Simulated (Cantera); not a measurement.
An isothermal, constant-pressure homogeneous reactor starts with CH4 : CO2 = 1 : 1.2 (molar parts), at 1798 K and 24.0 bar. Integrator tolerance rtol = 1e-08.

Cantera simulation using GRI-Mech 3.0 (53 species, 325 reactions); the numbers are that mechanism's predictions, not measurements. The pressure lies above the range GRI-Mech 3.0 was tuned for (to about 10 atm).

Question: What does this change do: temperature 1798 to 1550 K?

Answer: 
| quantity | before | after |
|---|---|---|
| x(CH4) at 8.00 s | 0.000141 (gas-phase equilibrium 0.000150) | 0.0832 (gas-phase equilibrium 0.00171) |
| x(CO2) at 8.00 s | 0.0112 (gas-phase equilibrium 0.0112) | 0.0539 (gas-phase equilibrium 0.0145) |
| x(H2O2) at 8.00 s | <1e-12 (gas-phase equilibrium <1e-12) | <1e-12 (gas-phase equilibrium <1e-12) |
| x(O2) at 8.00 s | <1e-12 (gas-phase equilibrium <1e-12) | <1e-12 (gas-phase equilibrium <1e-12) |
| x(CH2O) at 8.00 s | 2.25e-6 (gas-phase equilibrium 2.25e-6) | 1.62e-6 (gas-phase equilibrium 2.33e-6) |
| x(C2H6) at 8.00 s | 4.08e-10 (gas-phase equilibrium 4.59e-10) | 9.63e-5 (gas-phase equilibrium 2.74e-8) |

Question: What does this change do: CH4 1 to 0.51 parts?

Answer: 
```csv
quantity,before,after
x(CH4) at 8.00 s,0.000141 (gas-phase equilibrium 0.000150),4.29e-6 (gas-phase equilibrium 4.51e-6)
x(CO2) at 8.00 s,0.0112 (gas-phase equilibrium 0.0112),0.0980 (gas-phase equilibrium 0.0980)
x(H2O2) at 8.00 s,<1e-12 (gas-phase equilibrium <1e-12),5.14e-12 (gas-phase equilibrium 5.14e-12)
x(O2) at 8.00 s,<1e-12 (gas-phase equilibrium <1e-12),5.90e-11 (gas-phase equilibrium 5.90e-11)
x(CH2O) at 8.00 s,2.25e-6 (gas-phase equilibrium 2.25e-6),1.15e-6 (gas-phase equilibrium 1.15e-6)
x(C2H6) at 8.00 s,4.08e-10 (gas-phase equilibrium 4.59e-10),<1e-12 (gas-phase equilibrium <1e-12)
```
